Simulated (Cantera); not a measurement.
Dilute partial oxidation

An isothermal, constant-pressure homogeneous reactor starts with 1.69 % C2H4, 4.59 % O2, 93.7 % N2, equivalence ratio 1.1, at 1450 K and 10.0 bar.

Computed with Cantera and GRI-Mech 3.0 (53 species, 325 reactions). GRI-Mech 3.0 was tuned for natural gas; its chemistry of ethylene as a main component is partial and can be far from experiment. The temperature is held fixed by assumption; the heat of reaction is taken as removed at once.

```tsv
t (s)	x C2H4	x O2	x C2H	x H2	x HO2
3.00e-5	0.00266	0.0243	6.32e-8	0.00641	9.70e-5
9.54e-5	1.88e-7	0.00826	5.95e-11	0.00185	2.35e-5
0.000304	<1e-12	0.000452	<1e-12	0.00174	1.51e-6
0.000965	<1e-12	9.95e-6	<1e-12	0.00265	3.15e-8
0.00307	<1e-12	8.56e-7	<1e-12	0.00285	1.92e-9
0.00977	<1e-12	1.27e-7	<1e-12	0.00292	1.40e-10
0.0311	<1e-12	2.31e-8	<1e-12	0.00295	9.74e-12
0.0988	<1e-12	3.86e-9	<1e-12	0.00297	<1e-12
0.314	<1e-12	2.18e-10	<1e-12	0.00298	<1e-12
1.00	<1e-12	1.17e-11	<1e-12	0.00299	<1e-12
```
x: mole fraction; the columns are a selection and need not sum to one.

Equilibrium at this temperature and pressure: C2H4 <1e-12, O2 9.51e-12, C2H <1e-12, H2 0.00299, HO2 <1e-12 (gas phase only).
